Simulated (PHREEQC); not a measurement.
PHREEQC input (ion-association model, phreeqc.dat):

```
SOLUTION 1
  temp 75
  units mmol/kgw
  pH 7 charge
  F 13.6
  Na 7.9
  Si 0.12
END
```

Output (species under 1e-08 mol/kgw left out):

```
Initial solution 1.

-----------------------------Solution composition------------------------------

	Elements           Molality       Moles

	F                 1.360e-02   1.360e-02
	Na                7.900e-03   7.900e-03
	Si                1.200e-04   1.200e-04

----------------------------Description of solution----------------------------

                                       pH  =   3.748      Charge balance
                                       pe  =   4.000
    Specific Conductance (µS/cm,  75°C)  = 1940
                        Density (g/cm³)  =   0.97522
                               Volume (L)  =   1.02587
                        Activity of water  =   1.000
                 Ionic strength (mol/kgw)  =   8.168e-03
                       Mass of water (kg)  =   1.000e+00
                 Total alkalinity (eq/kg)  =  -5.700e-03
                       Temperature (°C)  =  75.00
                  Electrical balance (eq)  =  -4.682e-14
 Percent error, 100*(Cat-|An|)/(Cat+|An|)  =  -0.00
                               Iterations  =  17
                                  Total H  = 1.110178e+02
                                  Total O  = 5.550630e+01

----------------------------Distribution of species----------------------------

                                               Log       Log       Log    mole V
   Species          Molality    Activity  Molality  Activity     Gamma  cm³/mol

   H+              1.960e-04   1.788e-04    -3.708    -3.748    -0.040      0.00
   H2O             5.551e+01   9.996e-01     1.744    -0.000     0.000     18.48
F             1.360e-02
   F-              7.703e-03   6.927e-03    -2.113    -2.159    -0.046     -2.33
   HF              4.939e-03   4.948e-03    -2.306    -2.306     0.001     13.82
   HF2-            1.651e-04   1.487e-04    -3.782    -3.828    -0.045     22.47
   SiF6-2          1.000e-04   6.652e-05    -4.000    -4.177    -0.177     42.58
   NaF             2.825e-05   2.831e-05    -4.549    -4.548     0.001      8.38
Na            7.900e-03
   Na+             7.872e-03   7.102e-03    -2.104    -2.149    -0.045      0.09
   NaF             2.825e-05   2.831e-05    -4.549    -4.548     0.001      8.38
Si            1.200e-04
   SiF6-2          1.000e-04   6.652e-05    -4.000    -4.177    -0.177     42.58
   H4SiO4          1.999e-05   2.003e-05    -4.699    -4.698     0.001     49.53

------------------------------Saturation indices-------------------------------

  Phase               SI** log IAP   log K(348 K,   1 atm)

  Chalcedony       -1.64     -4.70   -3.05  SiO2
  H2(g)           -15.70    -18.83   -3.13  H2
  H2O(g)           -0.42     -0.00    0.42  H2O
  O2(g)           -37.80    -40.90   -3.10  O2
  Quartz           -1.35     -4.70   -3.35  SiO2
  SiO2(a)          -2.34     -4.70   -2.36  SiO2

**For a gas, SI = log10(fugacity). Fugacity = pressure * phi / 1 atm.
  For ideal gases, phi = 1.
```

This is a speciation only: nothing precipitates in the calculation. Species that the database lacks are ignored. At this temperature some constants are extrapolated from 25 °C, and those without enthalpy data are left unchanged. SiF6-2 is the database's only silicon fluoride. Rows of some solids may be left out of the saturation table. The pe isn't typed and stays at its default of 4, so the indices of metals, sulfur and redox gases mean little. The printed conductance leaves out ions that have no diffusion coefficient in the database. Solids whose constants lack an enthalpy keep their 25 °C log K in the table.
